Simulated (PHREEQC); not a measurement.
Predominance of Ca at 25 °C: total Ca 4e-06 mol/kgw, in an inert sodium salt; pH is set by adding NaOH or an inert acid, and the ionic strength runs from 0.0010 to 0.62 mol/kgw over the map. No CO2 enters from the air. The second axis is log10 of total P in mol/kgw; Ca is present as Ca, under 0.21 atm of O2. Only these solids could form: Portlandite, Hydroxyapatite.  Each point names the form that holds most of the Ca.

All values are PHREEQC results (ion-association model, wateq4f.dat), not measurements.

```
log total P | pH from 4 to 13 in steps of 0.56
  -1.2 | aaaaadddbbbbbbbbb
 -1.53 | aaaaaddddbbbbbbbb
 -1.87 | aaaaaadddbbbbbbbb
  -2.2 | aaaaaaaaabbbbbbbb
 -2.53 | aaaaaaaaabbbbbbbb
 -2.87 | aaaaaaaaaccbbbbbc
  -3.2 | aaaaaaaaaacccbbbc
 -3.53 | aaaaaaaaaaccccccc
 -3.87 | aaaaaaaaaaccccccc
  -4.2 | aaaaaaaaaaacccccc
 -4.53 | aaaaaaaaaaacccccc
 -4.87 | aaaaaaaaaaacccccc
  -5.2 | aaaaaaaaaaaaccccc
```

Key: a = Ca+2, b = CaPO4-, c = Hydroxyapatite (solid), d = CaHPO4 (aq).

Phases and species missing from the database can't appear, and slow reactions may keep a real system off this map. H3PO4, which wateq4f.dat lacks, is added to it with the constant of phreeqc.dat.
